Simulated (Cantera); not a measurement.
Feed: 1 mol SF₆, 1.2 mol H₂O, held at 1.00 bar.

Equilibrium computed with Cantera from the NASA thermochemical tables; the gas is ideal and each condensed phase is pure. Candidate condensed phases: H₂O, H₂SO₄, S; 43 gas species. The tables' values for SOF₂, SF₅, SF₃ are old estimates; treat these amounts as uncertain. The numbers say what is thermodynamically allowed, not how fast it happens. All values below are at 1500 K.

Base state: HF 0.685, SO₂F₂ 0.158, SF₆ 0.0983, SF₄ 0.0213, F 0.0202, O₂ 0.00950, SOF₂ 0.00753, SF₅ 0.000206 (mole fractions); condensed: gas only.

Question: What changes in the equilibrium state with this change: SF₆ replaced by SO₂?

Answer: 
```tsv
species	before	after
H₂O	<1e-9	0.545
SO₂	9.90e-5	0.454
H₂	<1e-9	0.000167
HF	0.685	0
SO₂F₂	0.158	0
SF₆	0.0983	0
SF₄	0.0213	0
F	0.0202	0
SOF₂	0.00753	0
SF₅	0.000206	0
SF₃	7.67e-5	0
F₂	5.48e-5	0
SO	<1e-9	2.58e-5
```
